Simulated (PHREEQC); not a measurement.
Part of a PHREEQC output (ion-association model, phreeqc.dat) (species under 1e-09 mol/kgw left out):

```
Initial solution 1.

-----------------------------Solution composition------------------------------

	Elements           Molality       Moles

	C(4)              1.356e-05   1.356e-05  Equilibrium with CO2(g)
	K                 7.000e-01   7.000e-01
	Na                3.190e-01   3.190e-01
	P                 3.500e-01   3.500e-01
	S(6)              3.190e-01   3.190e-01

----------------------------Description of solution----------------------------

                                       pH  =   5.495      Charge balance
                                       pe  =   4.000
    Specific Conductance (µS/cm,  25°C)  = 56495
                        Density (g/cm³)  =   1.06883
                               Volume (L)  =   1.02848
                        Activity of water  =   0.974
                 Ionic strength (mol/kgw)  =   1.071e+00
                       Mass of water (kg)  =   1.000e+00
                 Total alkalinity (eq/kg)  =   3.100e-02
                       Total CO2 (mol/kg)  =   1.356e-05
                       Temperature (°C)  =  25.00
                  Electrical balance (eq)  =  -6.429e-11
 Percent error, 100*(Cat-|An|)/(Cat+|An|)  =  -0.00
                               Iterations  =  15
                                  Total H  = 1.116814e+02
                                  Total O  = 5.818225e+01

----------------------------Distribution of species----------------------------

                                               Log       Log       Log    mole V
   Species          Molality    Activity  Molality  Activity     Gamma  cm³/mol

   H+              4.320e-06   3.203e-06    -5.364    -5.495    -0.130      0.00
   OH-             5.361e-09   3.078e-09    -8.271    -8.512    -0.241     -2.00
   H2O             5.551e+01   9.738e-01     1.744    -0.012     0.000     18.07
C(4)          1.356e-05
   CO2             1.059e-05   1.355e-05    -4.975    -4.868     0.107     34.43
   HCO3-           2.813e-06   1.832e-06    -5.551    -5.737    -0.186     28.09
   NaHCO3          1.631e-07   2.087e-07    -6.788    -6.680     0.107      1.80
K             7.000e-01
   K+              5.947e-01   3.542e-01    -0.226    -0.451    -0.225      9.88
   KSO4-           1.011e-01   6.583e-02    -0.995    -1.182    -0.186     35.05
   KHPO4-          4.270e-03   2.781e-03    -2.370    -2.556    -0.186     40.27
Na            3.190e-01
   Na+             2.753e-01   2.026e-01    -0.560    -0.693    -0.133     -0.27
   NaSO4-          4.122e-02   2.685e-02    -1.385    -1.571    -0.186     23.33
   NaHPO4-         2.441e-03   1.590e-03    -2.612    -2.798    -0.186    109.46
   NaHCO3          1.631e-07   2.087e-07    -6.788    -6.680     0.107      1.80
P             3.500e-01
   H2PO4-          3.188e-01   2.077e-01    -0.496    -0.683    -0.186     35.37
   HPO4-2          2.438e-02   4.027e-03    -1.613    -2.395    -0.782     10.50
   KHPO4-          4.270e-03   2.781e-03    -2.370    -2.556    -0.186     40.27
   NaHPO4-         2.441e-03   1.590e-03    -2.612    -2.798    -0.186    109.46
   H3PO4           7.653e-05   9.793e-05    -4.116    -4.009     0.107     47.41
   PO4-3           5.842e-08   5.668e-10    -7.233    -9.247    -2.013    -15.78
S(6)          3.190e-01
   SO4-2           1.767e-01   2.645e-02    -0.753    -1.578    -0.825     18.30
   KSO4-           1.011e-01   6.583e-02    -0.995    -1.182    -0.186     35.05
   NaSO4-          4.122e-02   2.685e-02    -1.385    -1.571    -0.186     23.33
   HSO4-           1.026e-05   8.235e-06    -4.989    -5.084    -0.096     41.13

------------------------------Saturation indices-------------------------------

  Phase               SI** log IAP   log K(298 K,   1 atm)

  CO2(g)           -3.40     -4.87   -1.47  CO2	 Pressure   0.0 atm, phi 1.000
  H2(g)           -19.04    -22.14   -3.10  H2
  H2O(g)           -1.51     -0.01    1.50  H2O
  O2(g)           -45.23    -48.12   -2.89  O2

**For a gas, SI = log10(fugacity). Fugacity = pressure * phi / 1 atm.
  For ideal gases, phi = 1.
```

Problem. What share of the C does its main species hold, and what mean charge does dissolved C carry?

Solution. CO2 holds 78 % of the C; over all its species the charge per C is -0.21.

Precipitation was switched off in this run. Ionic strength above about 0.7 mol/kgw puts this run outside the model's range. Rows of some solids may be left out of the saturation table. The pe isn't typed and stays at its default of 4, so the indices of metals, sulfur and redox gases mean little.
